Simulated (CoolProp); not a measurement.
A single-stage vapour-compression cycle with the fluid: evaporating at 322.15 K (dew point), condensing at 347.15 K (bubble point), superheat 0 K, subcooling 5 K, compressor efficiency 0.7, no pressure losses. The same conditions are run with several fluids, on thermodynamics alone (safety and materials aside).

Values from CoolProp's reference Helmholtz-energy equation of state of each fluid (R152A: Outcalt 1996; n-heptane: Span 2003; n-hexane: Thol 2019; dimethyl ether: Wu 2011; 1-butene: Lemmon 2005; toluene: Lemmon 2006).

```
fluid           cooling COP  pressure ratio  discharge temperature (K)  refrigerating effect (kJ/kg)  volumetric capacity (kJ/m³)
--------------  -----------  --------------  -------------------------  ----------------------------  ---------------------------
R152A                     ?            1.79                      357.7                           207                         7460
n-heptane              8.48            2.57                      347.2                           302                            ?
n-hexane                  ?            2.29                      347.2                           301                            ?
dimethyl ether         7.96               ?                      356.6                           308                         7210
1-butene               8.11               ?                      350.3                           281                         3960
toluene                8.67            2.67                      355.4                           362                          148
```

Q: Some entries are withheld; supply them.

A: 
- R152A, cooling COP: 7.80
- n-heptane, volumetric capacity (kJ/m³): 208
- n-hexane, cooling COP: 8.44
- n-hexane, volumetric capacity (kJ/m³): 521
- dimethyl ether, pressure ratio: 1.76
- 1-butene, pressure ratio: 1.81

The compression ends wet for: n-heptane; n-hexane.
